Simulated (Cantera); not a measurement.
Cantera run, input and output.

```python
import numpy as np
import cantera as ct

gas = ct.Solution("gri30.yaml")
gas.TPX = 1325, 71000, {'C2H4': 0.014, 'O2': 0.021, 'N2': 1}
inlet = ct.Reservoir(gas, clone=True)

reactor = ct.IdealGasConstPressureReactor(gas, energy="off", clone=False)
exhaust = ct.Reservoir(gas, clone=True)
tau = [3.9, 1.4, 0.49, 0.17, 0.06, 0.021, 0.0075, 0.0026, 0.00093, 0.00033][0]
for a, b in ((inlet, reactor), (reactor, exhaust)):
    ct.MassFlowController(a, b, mdot=lambda t: reactor.mass / tau)
net = ct.ReactorNet([reactor])
show = ['C2H4', 'O2', 'CH2CO', 'O', 'NO2']

rows = []
print(f"{'tau/s':>10s}{'T/K':>9s}" + "".join(f"{s:>11s}" for s in show))
for tau in [3.9, 1.4, 0.49, 0.17, 0.06, 0.021, 0.0075, 0.0026, 0.00093, 0.00033]:
    net.initial_time = 0.0
    net.advance(30 * tau)
    before = gas.X
    net.advance(40 * tau)
    drift = np.max(np.abs(gas.X - before) / (gas.X + 1e-9))
    rows.append([gas.T, *gas[show].X, drift])
    print(f"{tau:10.3e}{gas.T:9.1f}" + "".join(f"{x:11.3e}" for x in gas[show].X))
```

It prints:

```
     tau/s      T/K       C2H4         O2      CH2CO          O        NO2
 3.900e+00   1325.0  1.587e-04  2.754e-04  1.478e-05  1.020e-08  2.594e-12
 1.400e+00   1325.0  2.266e-04  4.296e-04  1.992e-05  2.722e-08  5.535e-12
 4.900e-01   1325.0  3.355e-04  6.751e-04  2.650e-05  7.420e-08  1.155e-11
 1.700e-01   1325.0  5.098e-04  1.066e-03  3.612e-05  2.019e-07  2.306e-11
 6.000e-02   1325.0  7.811e-04  1.676e-03  5.252e-05  5.268e-07  4.353e-11
 2.100e-02   1325.0  1.213e-03  2.650e-03  8.458e-05  1.309e-06  7.940e-11
 7.500e-03   1325.0  1.883e-03  4.127e-03  1.467e-04  2.903e-06  1.350e-10
 2.600e-03   1325.0  2.975e-03  6.327e-03  2.658e-04  5.805e-06  2.094e-10
 9.300e-04   1325.0  4.554e-03  9.099e-03  4.481e-04  1.014e-05  2.763e-10
 3.300e-04   1325.0  6.683e-03  1.236e-02  6.583e-04  1.604e-05  2.931e-10
```

Computed with Cantera and GRI-Mech 3.0 (53 species, 325 reactions). GRI-Mech 3.0 was tuned for natural gas; its chemistry of ethylene as a main component is partial and can be far from experiment. The temperature is held fixed by assumption; the heat of reaction is taken as removed at once.
